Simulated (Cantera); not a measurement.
Source: NASA polynomial tables (part measured, part estimated), evaluated in Cantera. Values are per mole of reaction as written; species without (g) are pure solids or liquids, kept so even where they would boil at 1 bar.

Between 300 and 1950 K, where is each reaction favourable under standard conditions?
- 2 Si + C → Si2C(g)
- 3 CH2Cl2(g) + SiC2(g) → SiHCl3(g) + CHCl3(g) + 2 C2H2(g)
- 3 C3H8(g) + 10 SiC2(g) → 12 C2H2(g) + 5 Si2C(g)


- 2 Si + C → Si2C(g): ΔG° is 476 kJ at 300 K and 184 kJ at 1950 K; it stays positive (K < 1). ΔH° is 410 kJ and ΔS° 116 J/K at 1950 K.
- 3 CH2Cl2(g) + SiC2(g) → SiHCl3(g) + CHCl3(g) + 2 C2H2(g): ΔG° is -461 kJ at 300 K and -446 kJ at 1950 K; it stays negative (K > 1). ΔH° is -446 kJ and ΔS° 0 J/K at 1950 K.
- 3 C3H8(g) + 10 SiC2(g) → 12 C2H2(g) + 5 Si2C(g): ΔG° is -554 kJ at 300 K and -1388 kJ at 1950 K; it stays negative (K > 1). ΔH° is -388 kJ and ΔS° 513 J/K at 1950 K.
